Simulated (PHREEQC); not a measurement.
PHREEQC input (ion-association model, phreeqc.dat):

```
SOLUTION 1
  temp 25
  units mol/kgw
  pH 7 charge
  Cl 0.07922
  S(6) 0.00023
  Cu(2) 0.00084
END
```

Output (species under 1e-12 mol/kgw left out):

```
Initial solution 1.

-----------------------------Solution composition------------------------------

	Elements           Molality       Moles

	Cl                7.922e-02   7.922e-02
	Cu(2)             8.400e-04   8.400e-04
	S(6)              2.300e-04   2.300e-04

----------------------------Description of solution----------------------------

                                       pH  =   1.188      Charge balance
                                       pe  =   4.000
    Specific Conductance (µS/cm,  25°C)  = 28202
                        Density (g/cm³)  =   0.99857
                               Volume (L)  =   1.00440
                        Activity of water  =   0.997
                 Ionic strength (mol/kgw)  =   8.025e-02
                       Mass of water (kg)  =   1.000e+00
                 Total alkalinity (eq/kg)  =  -7.800e-02
                       Temperature (°C)  =  25.00
                  Electrical balance (eq)  =   5.656e-12
 Percent error, 100*(Cat-|An|)/(Cat+|An|)  =   0.00
                               Iterations  =   9
                                  Total H  = 1.110904e+02
                                  Total O  = 5.550714e+01

----------------------------Distribution of species----------------------------

                                               Log       Log       Log    mole V
   Species          Molality    Activity  Molality  Activity     Gamma  cm³/mol

   H+              7.783e-02   6.494e-02    -1.109    -1.188    -0.079      0.00
   H2O             5.551e+01   9.973e-01     1.744    -0.001     0.000     18.07
Cl            7.922e-02
   Cl-             7.915e-02   6.192e-02    -1.102    -1.208    -0.107     18.31
   CuCl+           6.938e-05   5.445e-05    -4.159    -4.264    -0.105      0.90
   CuCl2           1.777e-06   1.810e-06    -5.750    -5.742     0.008     31.02
   CuCl3-          5.068e-10   3.977e-10    -9.295    -9.400    -0.105     (0)
Cu(2)         8.400e-04
   Cu+2            7.674e-04   3.267e-04    -3.115    -3.486    -0.371    -26.01
   CuCl+           6.938e-05   5.445e-05    -4.159    -4.264    -0.105      0.90
   CuCl2           1.777e-06   1.810e-06    -5.750    -5.742     0.008     31.02
   CuSO4           1.432e-06   1.459e-06    -5.844    -5.836     0.008     13.09
   CuCl3-          5.068e-10   3.977e-10    -9.295    -9.400    -0.105     (0)
   CuOH+           6.394e-11   5.018e-11   -10.194   -10.300    -0.105     (0)
S(6)          2.300e-04
   HSO4-           1.739e-04   1.381e-04    -3.760    -3.860    -0.100     40.51
   SO4-2           5.463e-05   2.187e-05    -4.263    -4.660    -0.398     15.46
   CuSO4           1.432e-06   1.459e-06    -5.844    -5.836     0.008     13.09

------------------------------Saturation indices-------------------------------

  Phase               SI** log IAP   log K(298 K,   1 atm)

  H2(g)           -10.42    -13.53   -3.10  H2
  H2O(g)           -1.50     -0.00    1.50  H2O
  O2(g)           -62.44    -65.33   -2.89  O2

**For a gas, SI = log10(fugacity). Fugacity = pressure * phi / 1 atm.
  For ideal gases, phi = 1.
```

This is a speciation only: nothing precipitates in the calculation. Rows of some solids may be left out of the saturation table. The pe isn't typed and stays at its default of 4, so the indices of metals, sulfur and redox gases mean little.
